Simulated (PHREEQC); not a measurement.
Part of a PHREEQC output (Pitzer model, pitzer.dat) (species under 1e-09 mol/kgw left out):

```
Initial solution 1.

-----------------------------Solution composition------------------------------

	Elements           Molality       Moles

	Ba                2.300e-03   2.300e-03
	C(4)              2.500e-04   2.500e-04
	Cl                4.960e-02   4.960e-02
	Na                4.525e-02   4.525e-02

----------------------------Description of solution----------------------------

                                       pH  =   8.315      Charge balance
                                       pe  =   4.000
    Specific Conductance (µS/cm,   5°C)  = 3224
                        Density (g/cm³)  =   1.00239
                               Volume (L)  =   1.00074
                        Activity of water  =   0.998
                 Ionic strength (mol/kgw)  =   5.215e-02
                       Mass of water (kg)  =   1.000e+00
                 Total alkalinity (eq/kg)  =   2.500e-04
                       Total CO2 (mol/kg)  =   2.500e-04
                       Temperature (°C)  =   5.00
                  Electrical balance (eq)  =   3.442e-12
 Percent error, 100*(Cat-|An|)/(Cat+|An|)  =   0.00
                               Iterations  =  10
                         Gamma iterations  =   3
                      Osmotic coefficient  =   0.93882
                         Density of water  =   0.99996
                                  Total H  = 1.110127e+02
                                  Total O  = 5.550696e+01

----------------------------Distribution of species----------------------------

                                                    MacInnes  MacInnes
                                MacInnes       Log       Log       Log    mole V
   Species          Molality    Activity  Molality  Activity     Gamma  cm³/mol

   OH-             4.725e-07   3.840e-07    -6.326    -6.416    -0.090     -5.31
   H+              5.763e-09   4.846e-09    -8.239    -8.315    -0.075      0.00
   H2O             5.551e+01   9.984e-01     1.744    -0.001     0.000     18.02
Ba            2.300e-03
   Ba+2            2.300e-03   1.009e-03    -2.638    -2.996    -0.358    -13.87
C(4)          2.500e-04
   HCO3-           2.434e-04   2.289e-04    -3.614    -3.640    -0.027     22.66
   CO2             3.537e-06   3.562e-06    -5.451    -5.448     0.003     33.37
   CO3-2           3.070e-06   1.287e-06    -5.513    -5.890    -0.378     -6.75
Cl            4.960e-02
   Cl-             4.960e-02   4.043e-02    -1.305    -1.393    -0.089     17.12
Na            4.525e-02
   Na+             4.525e-02   3.740e-02    -1.344    -1.427    -0.083     -2.65

------------------------------Saturation indices-------------------------------

  Phase               SI** log IAP   log K(278 K,   1 atm)

  CO2(g)           -4.26     -5.45   -1.19  CO2
  H2O(g)           -2.06     -0.00    2.06  H2O
  Halite           -4.34     -2.82    1.52  NaCl
  Nahcolite        -4.89    -15.63  -10.74  NaHCO3
  Natron           -7.93     -8.75   -0.82  Na2CO3:10H2O
  Trona           -12.99    -24.38  -11.38  Na3H(CO3)2:2H2O

**For a gas, SI = log10(fugacity). Fugacity = pressure * phi / 1 atm.
  For ideal gases, phi = 1.
```

Problem. What share of the C does its main species hold, and what mean charge does dissolved C carry?

Solution. HCO3- holds 97 % of the C; over all its species the charge per C is -1.00.

This is a speciation only: nothing precipitates in the calculation. Complexes and solids missing from the database can't appear. Constants without temperature data keep their 25 °C values here. Rows of some solids may be left out of the saturation table. The pe isn't typed and stays at its default of 4, so the indices of metals, sulfur and redox gases mean little. Solids whose constants lack an enthalpy keep their 25 °C log K in the table.
